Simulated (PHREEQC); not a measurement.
Consider water at 57 °C with 0.065 mol/kgw Cu(NO3)2 and 0.11 mol/kgw FeCl3. Closed to the air; pH follows from the charge balance.

Computed with PHREEQC (ion-association model, wateq4f.dat).

Question: Give the saturation index SI = log(IAP/K) of Goethite (FeOOH), Atacamite (Cu2(OH)3Cl), Tenorite (CuO), before anything precipitates. Which could form?

Answer: Goethite +4.24; Atacamite -5.79; Tenorite -5.14. Supersaturated: Goethite. (pH 1.72.)

Constants without temperature data keep their 25 °C values here.

A positive SI says that a solid can form, not how fast.
